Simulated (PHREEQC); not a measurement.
PHREEQC input (ion-association model, wateq4f.dat):

```
SOLUTION 1
  temp 25
  units mg/kgw
  pH 2.74
  pe 8.5
  Na 428
  K 4.18
  Ca 143
  Mg 84.4
  Cl 398
  S(6) 1230 as SO4
  Cu(2) 0.831
END
```

Output (species under 1e-12 mol/kgw left out):

```
Initial solution 1.

-----------------------------Solution composition------------------------------

	Elements           Molality       Moles

	Ca                3.568e-03   3.568e-03
	Cl                1.123e-02   1.123e-02
	Cu(2)             1.308e-05   1.308e-05
	K                 1.069e-04   1.069e-04
	Mg                3.472e-03   3.472e-03
	Na                1.862e-02   1.862e-02
	S(6)              1.280e-02   1.280e-02

----------------------------Description of solution----------------------------

                                       pH  =   2.740
                                       pe  =   8.500
                        Activity of water  =   0.999
                 Ionic strength (mol/kgw)  =   4.457e-02
                       Mass of water (kg)  =   1.000e+00
                 Total alkalinity (eq/kg)  =  -3.073e-03
                       Temperature (°C)  =  25.00
                  Electrical balance (eq)  =  -9.321e-04
 Percent error, 100*(Cat-|An|)/(Cat+|An|)  =  -1.53
                               Iterations  =   4
                                  Total H  = 1.110155e+02
                                  Total O  = 5.555743e+01

----------------------------Distribution of species----------------------------

                                               Log       Log       Log    mole V
   Species          Molality    Activity  Molality  Activity     Gamma  cm³/mol

   H+              2.120e-03   1.820e-03    -2.674    -2.740    -0.066      0.00
   OH-             6.710e-12   5.497e-12   -11.173   -11.260    -0.087     (0)
   H2O             5.551e+01   9.992e-01     1.744    -0.000     0.000     18.07
Ca            3.568e-03
   Ca+2            2.498e-03   1.217e-03    -2.602    -2.915    -0.312     (0)
   CaSO4           1.056e-03   1.067e-03    -2.976    -2.972     0.004     (0)
   CaHSO4+         1.374e-05   1.138e-05    -4.862    -4.944    -0.082     (0)
Cl            1.123e-02
   Cl-             1.123e-02   9.210e-03    -1.950    -2.036    -0.086     (0)
   CuCl+           1.342e-07   1.105e-07    -6.872    -6.957    -0.084     (0)
   CuCl2           5.411e-10   5.466e-10    -9.267    -9.262     0.004     (0)
Cu(2)         1.308e-05
   Cu+2            8.981e-06   4.459e-06    -5.047    -5.351    -0.304     (0)
   CuSO4           3.961e-06   4.002e-06    -5.402    -5.398     0.004     (0)
   CuCl+           1.342e-07   1.105e-07    -6.872    -6.957    -0.084     (0)
   CuCl2           5.411e-10   5.466e-10    -9.267    -9.262     0.004     (0)
   CuOH+           2.972e-11   2.448e-11   -10.527   -10.611    -0.084     (0)
K             1.069e-04
   K+              1.038e-04   8.512e-05    -3.984    -4.070    -0.086     (0)
   KSO4-           3.149e-06   2.629e-06    -5.502    -5.580    -0.078     (0)
Mg            3.472e-03
   Mg+2            2.302e-03   1.146e-03    -2.638    -2.941    -0.303     (0)
   MgSO4           1.169e-03   1.181e-03    -2.932    -2.928     0.004     (0)
   MgOH+           2.711e-12   2.285e-12   -11.567   -11.641    -0.074     (0)
Na            1.862e-02
   Na+             1.822e-02   1.512e-02    -1.740    -1.820    -0.081     (0)
   NaSO4-          3.990e-04   3.332e-04    -3.399    -3.477    -0.078     (0)
S(6)          1.280e-02
   SO4-2           9.219e-03   4.396e-03    -2.035    -2.357    -0.322     (0)
   MgSO4           1.169e-03   1.181e-03    -2.932    -2.928     0.004     (0)
   CaSO4           1.056e-03   1.067e-03    -2.976    -2.972     0.004     (0)
   HSO4-           9.396e-04   7.778e-04    -3.027    -3.109    -0.082     (0)
   NaSO4-          3.990e-04   3.332e-04    -3.399    -3.477    -0.078     (0)
   CaHSO4+         1.374e-05   1.138e-05    -4.862    -4.944    -0.082     (0)
   CuSO4           3.961e-06   4.002e-06    -5.402    -5.398     0.004     (0)
   KSO4-           3.149e-06   2.629e-06    -5.502    -5.580    -0.078     (0)

------------------------------Saturation indices-------------------------------

  Phase               SI** log IAP   log K(298 K,   1 atm)

  Antlerite       -15.74     -7.45    8.29  Cu3(OH)4SO4
  Atacamite       -11.86     -4.52    7.34  Cu2(OH)3Cl
  Brochantite     -22.66     -7.32   15.34  Cu4(OH)6SO4
  Brucite         -14.30      2.54   16.84  Mg(OH)2
  Chalcanthite     -5.07     -7.71   -2.64  CuSO4:5H2O
  Cu(OH)2          -8.51      0.13    8.64  Cu(OH)2
  CuOCuSO4        -19.11     -7.58   11.53  CuO:CuSO4
  CuSO4           -10.72     -7.71    3.01  CuSO4
  Epsomite         -3.16     -5.30   -2.14  MgSO4:7H2O
  Gypsum           -0.69     -5.27   -4.58  CaSO4:2H2O
  H2(g)           -22.48    -25.63   -3.15  H2
  H2O(g)           -1.51     -0.00    1.51  H2O
  Halite           -5.44     -3.86    1.58  NaCl
  Langite         -24.11     -7.32   16.79  Cu4(OH)6SO4:H2O
  Melanothallite  -13.15     -9.42    3.73  CuCl2
  Mirabilite       -4.89     -6.00   -1.11  Na2SO4:10H2O
  O2(g)           -38.23    -41.12   -2.89  O2
  Portlandite     -20.24      2.56   22.80  Ca(OH)2
  Tenorite         -7.49      0.13    7.62  CuO
  Thenardite       -5.82     -6.00   -0.18  Na2SO4

**For a gas, SI = log10(fugacity). Fugacity = pressure * phi / 1 atm.
  For ideal gases, phi = 1.
```

This is a speciation only: nothing precipitates in the calculation. Species that the database lacks are ignored. Rows of some solids may be left out of the saturation table.
